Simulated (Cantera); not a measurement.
A closed system holds: 1 mol Cu, 0.11 mol NH3, 1.9 mol CO, equilibrated at 37.5 Torr.

Method: chemical equilibrium by Gibbs-energy minimisation in Cantera with the NASA 1993 tables (ideal gas, pure condensed phases). Candidate condensed phases: C, C6H6, C7H8, C8H18, Cu, CuO, Cu(OH)2, Cu2O, H2O; 139 gas species. Equilibrium is a limit: real reactors are often held back by kinetics, nucleation or transport.

x: gas mole fraction; n: condensed amount in mol.

```
T (K)   x CO    x H2    x N2     x CO2      x Cu    x H2O  n C(graphite)  n Cu(s)  n Cu(l)
-----  -----  ------  ------  --------  --------  -------  -------------  -------  -------
1225   0.896  0.0778  0.0260  0.000537   4.84e-7  6.85e-5        0.00127    1.000        0
1250   0.896  0.0778  0.0260  0.000386   9.27e-7  5.25e-5       0.000910    1.000        0
1275   0.896  0.0778  0.0259  0.000281   1.73e-6  4.06e-5       0.000661    1.000        0
1300   0.896  0.0778  0.0259         ?         ?        ?              ?    1.000        0
1325   0.896  0.0778  0.0259  0.000155   5.62e-6  2.51e-5       0.000352    1.000        0
1350   0.896  0.0778  0.0259  0.000117   9.78e-6  2.00e-5       0.000255    1.000        0
1375   0.896  0.0778  0.0259   8.94e-5   1.65e-5  1.60e-5              0        0    1.000
1400   0.896  0.0778  0.0259         ?         ?        ?              0        0    1.000
1425   0.896  0.0778  0.0259   5.36e-5   4.34e-5  1.06e-5              0        0    1.000
1450   0.896  0.0778  0.0259   4.21e-5   6.88e-5  8.70e-6              0        0    1.000
1475   0.896  0.0778  0.0259   3.40e-5  0.000107  7.34e-6              0        0    1.000
1500   0.896  0.0778  0.0259   3.30e-5  0.000164  7.42e-6              0        0    1.000
1525   0.896  0.0778  0.0259   3.21e-5  0.000249  7.51e-6              0        0    0.999
1550   0.896  0.0778  0.0259   3.13e-5  0.000371  7.60e-6              0        0    0.999
```

Problem. What belongs in the gaps?

Solution. 
- 1400, x CO2: 6.89e-5
- 1400, x Cu: 2.70e-5
- 1400, x H2O: 1.30e-5
- 1300, x CO2: 0.000208
- 1300, x Cu: 3.16e-6
- 1300, x H2O: 3.18e-5
- 1300, n C(graphite): 0.000482
